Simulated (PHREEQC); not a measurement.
Part of a PHREEQC output (ion-association model, wateq4f.dat) (species under 1e-09 mol/kgw left out):

```
Initial solution 1.

-----------------------------Solution composition------------------------------

	Elements           Molality       Moles

	C(4)              3.000e-03   3.000e-03
	Cl                2.400e-01   2.400e-01
	N(-3)             2.400e-01   2.400e-01
	Na                6.000e-03   6.000e-03

----------------------------Description of solution----------------------------

                                       pH  =   7.497      Charge balance
                                       pe  =   4.000
                        Activity of water  =   0.992
                 Ionic strength (mol/kgw)  =   2.429e-01
                       Mass of water (kg)  =   1.000e+00
                 Total alkalinity (eq/kg)  =   6.000e-03
                       Total CO2 (mol/kg)  =   3.000e-03
                       Temperature (°C)  =  25.00
                  Electrical balance (eq)  =   3.956e-12
 Percent error, 100*(Cat-|An|)/(Cat+|An|)  =   0.00
                               Iterations  =   6
                                  Total H  = 1.119721e+02
                                  Total O  = 5.551507e+01

----------------------------Distribution of species----------------------------

                                               Log       Log       Log    mole V
   Species          Molality    Activity  Molality  Activity     Gamma  cm³/mol

   OH-             4.507e-07   3.115e-07    -6.346    -6.507    -0.160     (0)
   H+              4.033e-08   3.187e-08    -7.394    -7.497    -0.102      0.00
   H2O             5.551e+01   9.917e-01     1.744    -0.004     0.000     18.07
C(4)          3.000e-03
   HCO3-           2.842e-03   2.087e-03    -2.546    -2.681    -0.134     (0)
   CO2             1.426e-04   1.508e-04    -3.846    -3.822     0.024     (0)
   CO3-2           1.056e-05   3.071e-06    -4.976    -5.513    -0.536     (0)
   NaHCO3          4.882e-06   5.163e-06    -5.311    -5.287     0.024     (0)
   NaCO3-          3.426e-07   2.516e-07    -6.465    -6.599    -0.134     (0)
Cl            2.400e-01
   Cl-             2.400e-01   1.673e-01    -0.620    -0.777    -0.157     (0)
N(-3)         2.400e-01
   NH4+            2.369e-01   1.751e-01    -0.625    -0.757    -0.131     (0)
   NH3             3.131e-03   3.131e-03    -2.504    -2.504     0.000     (0)
Na            6.000e-03
   Na+             5.995e-03   4.400e-03    -2.222    -2.357    -0.134     (0)
   NaHCO3          4.882e-06   5.163e-06    -5.311    -5.287     0.024     (0)
   NaCO3-          3.426e-07   2.516e-07    -6.465    -6.599    -0.134     (0)

------------------------------Saturation indices-------------------------------

  Phase               SI** log IAP   log K(298 K,   1 atm)

  CO2(g)           -2.35     -3.82   -1.47  CO2
  H2(g)           -22.99    -26.14   -3.15  H2
  H2O(g)           -1.51     -0.00    1.51  H2O
  Halite           -4.72     -3.13    1.58  NaCl
  Nahcolite        -4.49     -5.04   -0.55  NaHCO3
  Natron           -8.95    -10.26   -1.31  Na2CO3:10H2O
  NH3(g)           -4.27     -2.50    1.77  NH3
  O2(g)           -37.21    -40.10   -2.89  O2
  Thermonatrite   -10.35    -10.23    0.12  Na2CO3:H2O
  Trona           -14.48    -15.27   -0.80  NaHCO3:Na2CO3:2H2O

**For a gas, SI = log10(fugacity). Fugacity = pressure * phi / 1 atm.
  For ideal gases, phi = 1.
```

Question: What share of the C does its main species hold, and what mean charge does dissolved C carry?

Answer: HCO3- holds 95 % of the C; over all its species the charge per C is -0.95.

This is a speciation only: nothing precipitates in the calculation. Rows of some solids may be left out of the saturation table. The pe isn't typed and stays at its default of 4, so the indices of metals, sulfur and redox gases mean little.
